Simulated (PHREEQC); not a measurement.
Make-up at 75 °C: 0.0027 mol SrCl2, 0.0087 mol CO2 and 0.011 mol MgSO4 per kg of water. Closed to the air; pH follows from the charge balance.

All values are PHREEQC results (ion-association model, phreeqc.dat), not measurements.

Precipitation was switched off in this run.

Predict the pH, ionic strength.

pH 4.30; ionic strength 0.0280 mol/kgw.

In which forms is Mg present?

Mg+2 52 %, MgSO4 48 % of the Mg.

Saturation is exceeded, for instance for Celestite; the values hold only as long as no solid forms. Complexes and solids missing from the database can't appear. Constants without temperature data keep their 25 °C values here.
